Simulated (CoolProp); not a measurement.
Vapour-liquid equilibrium of R125 (1) + CF3OCH3 (HFE-143m) (2) at 315.1 K; x and y are mole fractions of (1).

Values from CoolProp's multi-fluid Helmholtz-energy mixture model, Lemmon 2005 and Akasaka 2012; pair parameters Bell 2016.

```
x     bubble pressure, mixture model (MPa)  bubble pressure, Raoult's law (MPa)  y, mixture model  y, Raoult's law
----  ------------------------------------  -----------------------------------  ----------------  ---------------
0.05                                     ?                               0.9758                 ?            0.108
0.2                                      ?                                1.154             0.309            0.365
0.35                                     ?                                1.332                 ?            0.553
0.5                                  1.452                                1.510             0.638            0.697
0.65                                 1.635                                1.688             0.763            0.810
0.8                                      ?                                1.867                 ?            0.902
0.95                                 2.032                                2.045                 ?            0.978
```

### Question
Fill in the missing entries.

### Answer

- 0.05, bubble pressure, mixture model (MPa): 0.9644
- 0.05, y, mixture model: 0.086
- 0.2, bubble pressure, mixture model (MPa): 1.117
- 0.35, bubble pressure, mixture model (MPa): 1.280
- 0.35, y, mixture model: 0.489
- 0.8, bubble pressure, mixture model (MPa): 1.827
- 0.8, y, mixture model: 0.871
- 0.95, y, mixture model: 0.969

The largest gap from Raoult's law is -3.9 % in bubble pressure, at x = 0.35. No azeotrope shows between x = 0.05 and 0.95.

The pair parameters rest on a limited set of measurements; away from them the model extrapolates.
